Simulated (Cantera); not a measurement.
Source: NASA polynomial tables (part measured, part estimated), evaluated in Cantera. Values are per mole of reaction as written; species without (g) are pure solids or liquids, kept so even where they would boil at 1 bar. TiC: taken at fixed stoichiometry.

4 TiCl₂ + CCl₄(g) ⇌ 4 TiCl₃ + C

```csv
T (K),ΔH° (kJ),ΔS° (J/K),ΔG° (kJ),log10 K
475,?,?,?,?
525,-724.2,-81.5,-681.4,67.80
575,-723.6,-80.3,-677.4,61.54
625,-723.0,-79.4,-673.4,56.28
675,?,?,?,?
725,-722.1,-78.1,-665.5,47.95
775,?,?,?,?
825,-721.5,-77.2,-657.8,41.65
875,-721.2,-76.9,-653.9,39.04
925,-721.1,-76.7,-650.1,36.71
975,-721.0,-76.7,-646.2,34.62
```

Question: Some entries are withheld; supply them.

Answer: 
- 475, ΔH° (kJ): -725.0
- 475, ΔS° (J/K): -83.0
- 475, ΔG° (kJ): -685.6
- 475, log10 K: 75.39
- 675, ΔH° (kJ): -722.5
- 675, ΔS° (J/K): -78.7
- 675, ΔG° (kJ): -669.5
- 675, log10 K: 51.80
- 775, ΔH° (kJ): -721.8
- 775, ΔS° (J/K): -77.6
- 775, ΔG° (kJ): -661.6
- 775, log10 K: 44.59
